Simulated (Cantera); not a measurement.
A Cantera script and its output.

```python
import numpy as np
import cantera as ct

gas = ct.Solution("gri30.yaml")
gas.TPX = 400, 1600000, {'C2H6': 1, 'O2': 2.92, 'N2': 11}
inlet = ct.Reservoir(gas, clone=True)
gas.equilibrate("HP")  # start burning
reactor = ct.IdealGasConstPressureReactor(gas, energy="on", clone=False)
exhaust = ct.Reservoir(gas, clone=True)
tau = [0.22, 0.059, 0.016, 0.0043, 0.0012, 0.00032, 8.7e-05, 2.4e-05, 6.5e-06][0]
for a, b in ((inlet, reactor), (reactor, exhaust)):
    ct.MassFlowController(a, b, mdot=lambda t: reactor.mass / tau)
net = ct.ReactorNet([reactor])
show = ['C2H6', 'O2', 'CH2O', 'HCN', 'CH2', 'HCO', 'CH3']

rows = []
print(f"{'tau/s':>10s}{'T/K':>9s}" + "".join(f"{s:>11s}" for s in show))
for tau in [0.22, 0.059, 0.016, 0.0043, 0.0012, 0.00032, 8.7e-05, 2.4e-05, 6.5e-06]:
    net.initial_time = 0.0
    net.advance(30 * tau)
    before = gas.X
    net.advance(40 * tau)
    drift = np.max(np.abs(gas.X - before) / (gas.X + 1e-9))
    rows.append([gas.T, *gas[show].X, drift])
    print(f"{tau:10.3e}{gas.T:9.1f}" + "".join(f"{x:11.3e}" for x in gas[show].X))
```

Result:

```
     tau/s      T/K       C2H6         O2       CH2O        HCN        CH2        HCO        CH3
 2.200e-01   2266.9  2.826e-08  2.067e-05  1.460e-07  3.666e-07  2.141e-08  5.505e-08  1.224e-06
 5.900e-02   2266.0  1.031e-07  4.239e-05  4.675e-07  1.230e-06  7.607e-08  6.433e-08  3.942e-06
 1.600e-02   2263.7  3.612e-07  1.044e-04  1.339e-06  3.678e-06  2.525e-07  9.027e-08  1.076e-05
 4.300e-03   2258.9  1.218e-06  2.647e-04  3.360e-06  8.927e-06  7.791e-07  1.612e-07  2.462e-05
 1.200e-03   2249.5  3.748e-06  6.340e-04  7.391e-06  1.750e-05  2.133e-06  3.500e-07  4.795e-05
 3.200e-04   2230.8  1.168e-05  1.554e-03  1.658e-05  3.153e-05  5.670e-06  9.167e-07  9.458e-05
 8.700e-05   2194.0  3.841e-05  3.942e-03  4.096e-05  5.161e-05  1.453e-05  2.665e-06  2.115e-04
 2.400e-05   2074.1  2.163e-04  1.410e-02  1.482e-04  4.709e-05  3.396e-05  7.945e-06  6.641e-04
 6.500e-06    400.0  6.702e-02  1.957e-01  1.238e-18  2.407e-20 -3.408e-33 -2.779e-37  1.015e-24
```

Detailed kinetics in Cantera: GRI-Mech 3.0 (53 species, 325 reactions). The pressure lies above the range GRI-Mech 3.0 was tuned for (to about 10 atm).
